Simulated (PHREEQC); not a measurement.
Predominance of Cd at 25 °C: total Cd 0.005 mol/kgw, S(6) 0.0072, Cl 0.031, in an inert sodium salt; pH is set by adding NaOH or an inert acid, and the ionic strength runs from 0.14 to 0.30 mol/kgw over the map. No CO2 enters from the air. The second axis is pe, inside the stability field of water, with full redox equilibrium. The run lets Cd(OH)2, CdOHCl, Greenockite, CdMetal precipitate or redissolve, and no other solid.  Each point names the form that holds most of the Cd.

Equilibrium calculation in PHREEQC: ion-association model, wateq4f.dat.

Which form predominates at each of these points? (1) pH 4, pe 8 (Eh 0.47 V); (2) pH 6, pe 5 (Eh 0.30 V); (3) pH 1, pe 2 (Eh 0.12 V); (4) pH 4, pe 0 (Eh 0.00 V); (5) pH 11, pe 4 (Eh 0.24 V); (6) pH 12, pe -6 (Eh -0.35 V).

(1) Cd+2; (2) Cd+2; (3) Greenockite (solid); (4) Greenockite (solid); (5) Cd(OH)2 (solid); (6) Cd(OH)2 (solid).

Phases and species missing from the database can't appear, and slow reactions may keep a real system off this map.  Bromine and chlorine redox is not in the database.
